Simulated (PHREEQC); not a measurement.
PHREEQC input (ion-association model, wateq4f.dat):

```
SOLUTION_SPECIES
  PO4-3 + 3H+ = H3PO4  # constants of phreeqc.dat
    -log_k 21.721
    -delta_h -10.1 kJ
SOLUTION 1
  temp 20
  units mol/kgw
  pH 7 charge
  P 0.059
  K 0.0604
END
```

Output (species under 1e-10 mol/kgw left out):

```
Initial solution 1.

-----------------------------Solution composition------------------------------

	Elements           Molality       Moles

	K                 6.040e-02   6.040e-02
	P                 5.900e-02   5.900e-02

----------------------------Description of solution----------------------------

                                       pH  =   5.325      Charge balance
                                       pe  =   4.000
                        Activity of water  =   0.998
                 Ionic strength (mol/kgw)  =   6.170e-02
                       Mass of water (kg)  =   1.000e+00
                 Total alkalinity (eq/kg)  =   1.400e-03
                       Temperature (°C)  =  20.00
                  Electrical balance (eq)  =  -4.236e-16
 Percent error, 100*(Cat-|An|)/(Cat+|An|)  =  -0.00
                               Iterations  =   9
                                  Total H  = 1.111290e+02
                                  Total O  = 5.574222e+01

----------------------------Distribution of species----------------------------

                                               Log       Log       Log    mole V
   Species          Molality    Activity  Molality  Activity     Gamma  cm³/mol

   H+              5.587e-06   4.728e-06    -5.253    -5.325    -0.073      0.00
   OH-             1.795e-09   1.433e-09    -8.746    -8.844    -0.098     (0)
   H2O             5.551e+01   9.980e-01     1.744    -0.001     0.000     18.05
K             6.040e-02
   K+              6.033e-02   4.827e-02    -1.219    -1.316    -0.097     (0)
   KHPO4-          6.911e-05   5.653e-05    -4.160    -4.248    -0.087     (0)
P             5.900e-02
   H2PO4-          5.753e-02   4.706e-02    -1.240    -1.327    -0.087     (0)
   HPO4-2          1.367e-03   6.006e-04    -2.864    -3.221    -0.357     (0)
   KHPO4-          6.911e-05   5.653e-05    -4.160    -4.248    -0.087     (0)
   H3PO4           3.040e-05   3.083e-05    -4.517    -4.511     0.006     (0)
   PO4-3           3.291e-10   5.173e-11    -9.483   -10.286    -0.804     (0)

------------------------------Saturation indices-------------------------------

  Phase               SI** log IAP   log K(293 K,   1 atm)

  H2(g)           -18.65    -21.78   -3.13  H2
  H2O(g)           -1.64     -0.00    1.64  H2O
  O2(g)           -47.61    -50.47   -2.85  O2

**For a gas, SI = log10(fugacity). Fugacity = pressure * phi / 1 atm.
  For ideal gases, phi = 1.
```

Precipitation was switched off in this run. Complexes and solids missing from the database can't appear. H3PO4, which wateq4f.dat lacks, is added to it with the constant of phreeqc.dat. Rows of some solids may be left out of the saturation table. The pe isn't typed and stays at its default of 4, so the indices of metals, sulfur and redox gases mean little.
